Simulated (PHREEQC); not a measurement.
Consider water at 20 °C with 15 mmol/kgw FeSO4, 0.13 mmol/kgw ZnCl2 and 0.093 mmol/kgw NaF. Closed to the air; pH follows from the charge balance.

Computed with PHREEQC (ion-association model, phreeqc.dat).

Give the saturation index SI = log(IAP/K) of Zn(OH)2(e) (Zn(OH)2), Melanterite (FeSO4:7H2O), before anything precipitates. Which could form?

Zn(OH)2(e) -3.80; Melanterite -2.29. All of them are undersaturated. (pH 6.05.)

Fluoro complexes past AlF4- and FeF3 are missing from the database.
